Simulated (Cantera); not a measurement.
Cantera run, input and output.

```python
import numpy as np
import cantera as ct

gas = ct.Solution("gri30.yaml")
gas.TPX = 1425, 100000, {'CH4': 1, 'C2H6': 0.26, 'C3H8': 0.066, 'O2': 4.15, 'N2': 15.6}
reactor = ct.IdealGasConstPressureReactor(gas, energy="on", clone=False)
net = ct.ReactorNet([reactor])
net.rtol, net.atol = 1e-08, 1e-16
show = ['CH4', 'C2H6', 'C3H8', 'H2O2', 'HCO', 'C2H', 'CH2CO']
times = np.geomspace(4e-06, 2, 14)

steps = ct.SolutionArray(gas, extra=["t"])
rows = []
print(f"{'t/s':>10s}{'T/K':>9s}{'P/Pa':>11s}" + "".join(f"{s:>11s}" for s in show))
for t in times:
    while net.time < t:
        t_next = net.step()
        steps.append(gas.state, t=t_next)
    rows.append([np.interp(t, steps.t, y) for y in (steps.T, steps.P, *steps(*show).X.T)])
    print(f"{t:10.3e}{rows[-1][0]:9.1f}{rows[-1][1]:11.4g}" + "".join(f"{x:11.3e}" for x in rows[-1][2:]))
rate = np.gradient(steps.T, steps.t)
print("integrator steps:", len(steps.t))
if steps.T.max() > steps.T[0] + 200:
    print(f"time of steepest temperature rise: {steps.t[rate.argmax()]:.4e} s")
gas.TPX = 1425, 100000, {'CH4': 1, 'C2H6': 0.26, 'C3H8': 0.066, 'O2': 4.15, 'N2': 15.6}
gas.equilibrate("HP")
print(f"equilibrium (HP): T = {gas.T:.1f} K  " + "  ".join(f"{s} {gas[s].X[0]:.3e}" for s in show))
```

Result:

```
       t/s      T/K       P/Pa        CH4       C2H6       C3H8       H2O2        HCO        C2H      CH2CO
 4.000e-06   1424.8      1e+05  4.744e-02  1.232e-02  3.121e-03  1.350e-08  1.053e-11  3.563e-18  1.246e-10
 1.098e-05   1424.5      1e+05  4.743e-02  1.230e-02  3.101e-03  1.754e-07  1.630e-10  1.707e-16  4.495e-09
 3.012e-05   1423.9      1e+05  4.734e-02  1.216e-02  3.030e-03  1.862e-06  5.929e-09  2.092e-14  1.852e-07
 8.264e-05   1428.0      1e+05  4.609e-02  1.090e-02  2.578e-03  1.480e-05  3.973e-07  1.160e-11  2.000e-05
 2.268e-04   2243.3      1e+05  1.395e-16  1.158e-30  5.569e-45  1.939e-07  6.427e-08  1.377e-21  3.495e-18
 6.223e-04   2613.9      1e+05  5.912e-17  2.897e-32  3.045e-47  2.232e-07  9.608e-09  1.860e-21  8.517e-19
 1.707e-03   2634.1      1e+05  6.305e-17  2.643e-32  2.982e-47  2.477e-07  8.250e-09  1.853e-21  7.950e-19
 4.685e-03   2628.4      1e+05  6.405e-17  2.715e-32  3.096e-47  2.400e-07  8.092e-09  1.762e-21  7.866e-19
 1.286e-02   2624.0      1e+05  6.485e-17  2.771e-32  3.188e-47  2.341e-07  7.975e-09  1.694e-21  7.792e-19
 3.528e-02   2623.5      1e+05  6.494e-17  2.777e-32  3.199e-47  2.335e-07  7.963e-09  1.686e-21  7.784e-19
 9.680e-02   2623.5      1e+05  6.494e-17  2.777e-32  3.199e-47  2.335e-07  7.963e-09  1.686e-21  7.784e-19
 2.656e-01   2623.5      1e+05  6.494e-17  2.777e-32  3.199e-47  2.335e-07  7.963e-09  1.686e-21  7.784e-19
 7.289e-01   2623.5      1e+05  6.494e-17  2.777e-32  3.199e-47  2.335e-07  7.963e-09  1.686e-21  7.784e-19
 2.000e+00   2623.5      1e+05  6.494e-17  2.777e-32  3.199e-47  2.335e-07  7.963e-09  1.686e-21  7.784e-19
integrator steps: 1785
time of steepest temperature rise: 2.0638e-04 s
equilibrium (HP): T = 2623.5 K  CH4 8.998e-17  C2H6 4.921e-32  C3H8 6.029e-47  H2O2 2.335e-07  HCO 7.963e-09  C2H 1.811e-21  CH2CO 8.836e-19
```

Detailed kinetics in Cantera: GRI-Mech 3.0 (53 species, 325 reactions).
